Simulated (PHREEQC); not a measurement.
**Leach liquor: speciation**

Make-up at 20 °C: 1.2 mmol/kgw HCl, 1.5 mmol/kgw Al2(SO4)3 and 0.12 mmol/kgw MgSO4. Closed to the air; pH follows from the charge balance.

The numbers come from PHREEQC with the ion-association model, wateq4f.dat.

### Question
Give the saturation index SI = log(IAP/K) of Al(OH)3(a) (Al(OH)3), Gibbsite (Al(OH)3), Boehmite (AlOOH), Epsomite (MgSO4:7H2O), before anything precipitates. Which could form?

### Answer
Al(OH)3(a) -5.49; Gibbsite -2.75; Boehmite -3.29; Epsomite -4.83. All of them are undersaturated. (pH 3.01.)
